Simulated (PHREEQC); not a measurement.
A solution holds 0.0038 mol Pb(NO3)2, 0.028 mol CaCl2, 0.001 mol H2SO4 and 0.22 mol NaCl per kg of water, at 25 °C. Closed to the air; pH follows from the charge balance.

Computed with PHREEQC (ion-association model, wateq4f.dat).

Each row changes one thing in this solution. Precipitation was switched off in this run.

| case | pH | SO4-2 (mol/kgw) | CaSO4 (mol/kgw) | NaSO4- (mol/kgw) | HSO4- (mol/kgw) | CaHSO4+ (mol/kgw) | SI of Gypsum (CaSO4:2H2O) | SI of Halite (NaCl) |
|---|---|---|---|---|---|---|---|---|
| as made | 2.81 | 0.000578 | 0.000212 | 0.000159 | 3.06e-5 | 2.80e-6 | -1.37 | -3.11 |
| Pb(NO3)2 from 0.0038 to 0.0019 mol/kgw | 2.81 | 0.000582 | 0.000215 | 0.000160 | 3.09e-5 | 2.83e-6 | -1.36 | -3.11 |
| diluted 2-fold with water | 3.10 | 0.000324 | 9.56e-5 | 5.68e-5 | 1.08e-5 | 6.12e-7 | -1.73 | -3.66 |
| temperature from 25 to 5 °C | 2.81 | 0.000604 | 0.000195 | 0.000150 | 2.23e-5 | 2.11e-6 | -1.30 | -3.06 |
| Pb(NO3)2 replaced by AgNO3 at the same molality | 2.81 | 0.000588 | 0.000216 | 0.000161 | 3.12e-5 | 2.85e-6 | -1.36 | -3.13 |
| Pb(NO3)2 left out | 2.81 | 0.000587 | 0.000218 | 0.000162 | 3.12e-5 | 2.87e-6 | -1.36 | -3.11 |
| CaCl2 from 0.028 to 0.014 mol/kgw | 2.81 | 0.000631 | 0.000128 | 0.000182 | 3.50e-5 | 1.67e-6 | -1.59 | -3.15 |

Species that the database lacks are ignored. Some of these states are supersaturated (in Anglesite, Cotunnite, Cerargyrite, for instance). Away from 25 °C the constants follow the database's enthalpies or fits; those with neither stay at their 25 °C values.
